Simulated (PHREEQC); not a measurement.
Solution A (0.0017 mol HF, 0.065 mol NH4HF2 and 0.0057 mol (NH4)2SiF6 per kg of water) is mixed with solution B (0.27 mol NH3 and 0.0016 mol K2SiO3 per kg of water) at 20 °C; shares are by mass of water, 1 kg in all. Oxygen is held at 0.21 atm. The system is closed to CO2. Precipitation was switched off in this run.

Equilibrium calculation in PHREEQC: ion-association model, phreeqc.dat.

Problem. Predict pH, H4SiO4 (mol/kgw) at share of solution B = 0.3, 0.7, 1.

Solution. 
| share of solution B | pH | H4SiO4 (mol/kgw) |
|---|---|---|
| 0.3 | 8.76 | 0.00408 |
| 0.7 | 10.02 | 0.00109 |
| 1 | 11.64 | 2.62e-5 |

Along this series the solution becomes supersaturated in solids that the run did not let form, among them SiO2(a). SiF6-2 is the database's only silicon fluoride.
